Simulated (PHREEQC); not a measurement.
Part of a PHREEQC output (ion-association model, wateq4f.dat) (species under 1e-09 mol/kgw left out):

```
Initial solution 1.

-----------------------------Solution composition------------------------------

	Elements           Molality       Moles

	B                 4.700e-03   4.700e-03
	K                 3.100e-04   3.100e-04

----------------------------Description of solution----------------------------

                                       pH  =   8.078      Charge balance
                                       pe  =   4.000
                        Activity of water  =   1.000
                 Ionic strength (mol/kgw)  =   3.100e-04
                       Mass of water (kg)  =   1.000e+00
                 Total alkalinity (eq/kg)  =   3.100e-04
                       Temperature (°C)  =  25.00
                  Electrical balance (eq)  =  -3.548e-18
 Percent error, 100*(Cat-|An|)/(Cat+|An|)  =  -0.00
                               Iterations  =   9
                                  Total H  = 1.110262e+02
                                  Total O  = 5.552032e+01

----------------------------Distribution of species----------------------------

                                               Log       Log       Log    mole V
   Species          Molality    Activity  Molality  Activity     Gamma  cm³/mol

   OH-             1.223e-06   1.198e-06    -5.913    -5.921    -0.009     (0)
   H+              8.518e-09   8.352e-09    -8.070    -8.078    -0.009      0.00
   H2O             5.551e+01   9.999e-01     1.744    -0.000     0.000     18.07
B             4.700e-03
   H3BO3           4.391e-03   4.392e-03    -2.357    -2.357     0.000     (0)
   H2BO3-          3.088e-04   3.026e-04    -3.510    -3.519    -0.009     (0)
K             3.100e-04
   K+              3.100e-04   3.038e-04    -3.509    -3.517    -0.009     (0)

------------------------------Saturation indices-------------------------------

  Phase               SI** log IAP   log K(298 K,   1 atm)

  H2(g)           -24.16    -27.31   -3.15  H2
  H2O(g)           -1.51     -0.00    1.51  H2O
  O2(g)           -34.87    -37.77   -2.89  O2

**For a gas, SI = log10(fugacity). Fugacity = pressure * phi / 1 atm.
  For ideal gases, phi = 1.
```

Problem. What share of the B does its main species hold, and what mean charge does dissolved B carry?

Solution. H3BO3 holds 93 % of the B; over all its species the charge per B is -0.07.

No solid was allowed to form. Rows of some solids may be left out of the saturation table. The pe isn't typed and stays at its default of 4, so the indices of metals, sulfur and redox gases mean little.
